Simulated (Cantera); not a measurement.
What does this Cantera script print?

```python
import numpy as np
import cantera as ct

gas = ct.Solution("gri30.yaml")
gas.TPX = 1400, 340000, {'C2H6': 0.0022, 'O2': 0.015, 'N2': 1}
inlet = ct.Reservoir(gas, clone=True)

reactor = ct.IdealGasConstPressureReactor(gas, energy="off", clone=False)
exhaust = ct.Reservoir(gas, clone=True)
tau = [3.7, 1.9, 0.99, 0.51, 0.26, 0.13, 0.069, 0.035, 0.018, 0.0094, 0.0048][0]
for a, b in ((inlet, reactor), (reactor, exhaust)):
    ct.MassFlowController(a, b, mdot=lambda t: reactor.mass / tau)
net = ct.ReactorNet([reactor])
show = ['C2H6', 'O2', 'HCN', 'H2O', 'H2']

rows = []
print(f"{'tau/s':>10s}{'T/K':>9s}" + "".join(f"{s:>11s}" for s in show))
for tau in [3.7, 1.9, 0.99, 0.51, 0.26, 0.13, 0.069, 0.035, 0.018, 0.0094, 0.0048]:
    net.initial_time = 0.0
    net.advance(30 * tau)
    before = gas.X
    net.advance(40 * tau)
    drift = np.max(np.abs(gas.X - before) / (gas.X + 1e-9))
    rows.append([gas.T, *gas[show].X, drift])
    print(f"{tau:10.3e}{gas.T:9.1f}" + "".join(f"{x:11.3e}" for x in gas[show].X))
```

It prints:

```
     tau/s      T/K       C2H6         O2        HCN        H2O         H2
 3.700e+00   1400.0  1.066e-07  7.171e-03  3.371e-10  6.472e-03  7.525e-07
 1.900e+00   1400.0  1.679e-07  7.174e-03  5.225e-10  6.470e-03  1.154e-06
 9.900e-01   1400.0  2.597e-07  7.178e-03  7.742e-10  6.466e-03  1.765e-06
 5.100e-01   1400.0  4.015e-07  7.185e-03  1.095e-09  6.461e-03  2.738e-06
 2.600e-01   1400.0  6.191e-07  7.197e-03  1.456e-09  6.454e-03  4.305e-06
 1.300e-01   1400.0  9.568e-07  7.217e-03  1.827e-09  6.444e-03  6.895e-06
 6.900e-02   1400.0  1.412e-06  7.245e-03  2.197e-09  6.431e-03  1.064e-05
 3.500e-02   1400.0  2.127e-06  7.291e-03  2.815e-09  6.412e-03  1.696e-05
 1.800e-02   1400.0  3.166e-06  7.359e-03  4.093e-09  6.384e-03  2.676e-05
 9.400e-03   1400.0  4.687e-06  7.458e-03  6.849e-09  6.345e-03  4.171e-05
 4.800e-03   1400.0  7.123e-06  7.610e-03  1.300e-08  6.285e-03  6.592e-05
```

Computed with Cantera and GRI-Mech 3.0 (53 species, 325 reactions).
